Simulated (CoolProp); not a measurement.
The fluid at 298.15 K and 0.278 MPa expands adiabatically to 0.022 MPa with isentropic efficiency 0.7. The same conditions are run with several fluids, on thermodynamics alone (safety and materials aside).

Values from CoolProp's reference Helmholtz-energy equation of state of each fluid (methane: Setzmann 1991; R1234yf: Lemmon 2022; R152A: Outcalt 1996).

```csv
fluid,work (kJ/kg),final temperature (K),final density (kg/m³)
methane,?,201.9,0.211
R1234yf,33.4,?,?
R152A,?,233.3,0.758
```

Question: Some entries are withheld; supply them.

Answer: 
- methane, work (kJ/kg): 204
- R1234yf, final temperature (K): 253.8
- R1234yf, final density (kg/m³): 1.20
- R152A, work (kJ/kg): 54.3
